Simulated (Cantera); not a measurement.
## Stirred combustor or abatement burner

A perfectly stirred reactor is fed with 1.99 % C₃H₈, 15.1 % O₂, 82.9 % N₂, equivalence ratio 0.66, at 0.240 bar; it is adiabatic with a 673 K inlet, and is followed from long to short residence time, starting on the burning branch (τ in s: 0.14, 0.068, 0.033, 0.016, 0.0079, 0.0038, 0.0019, 0.00091, 0.00044, 0.00022, 0.0001, 5.1e-05, 2.5e-05).

Detailed kinetics in Cantera: GRI-Mech 3.0 (53 species, 325 reactions). GRI-Mech 3.0 was tuned for natural gas; its chemistry of propane as a main component is partial and can be far from experiment.

| τ (s) | T (K) | x C₃H₈ | x O₂ | x H₂O₂ | x CH₂CO | x C₂H₄ |
|---|---|---|---|---|---|---|
| 0.14 | 1746 | 9.10e-7 | 0.0505 | 4.44e-8 | 1.49e-6 | 2.59e-6 |
| 0.068 | 1730 | 1.45e-6 | 0.0508 | 5.87e-8 | 2.26e-6 | 3.82e-6 |
| 0.033 | 1708 | 2.32e-6 | 0.0513 | 7.75e-8 | 3.35e-6 | 5.66e-6 |
| 0.016 | 1681 | 3.80e-6 | 0.0519 | 1.02e-7 | 4.94e-6 | 8.59e-6 |
| 0.0079 | 1648 | 6.40e-6 | 0.0527 | 1.34e-7 | 7.30e-6 | 1.34e-5 |
| 0.0038 | 1610 | 1.17e-5 | 0.0540 | 1.76e-7 | 1.14e-5 | 2.30e-5 |
| 0.0019 | 1568 | 2.28e-5 | 0.0561 | 2.27e-7 | 1.90e-5 | 4.29e-5 |
| 0.00091 | 1514 | 5.55e-5 | 0.0602 | 3.02e-7 | 3.96e-5 | 0.000105 |
| 0.00044 | 673 | 0.0199 | 0.151 | <1e-12 | <1e-12 | <1e-12 |
| 0.00022 | 673 | 0.0199 | 0.151 | <1e-12 | <1e-12 | <1e-12 |
| 0.00010 | 673 | 0.0199 | 0.151 | <1e-12 | <1e-12 | <1e-12 |
| 5.1e-5 | 673 | 0.0199 | 0.151 | <1e-12 | <1e-12 | <1e-12 |
| 2.5e-5 | 673 | 0.0199 | 0.151 | <1e-12 | <1e-12 | <1e-12 |
x: mole fraction; the columns are a selection and need not sum to one.
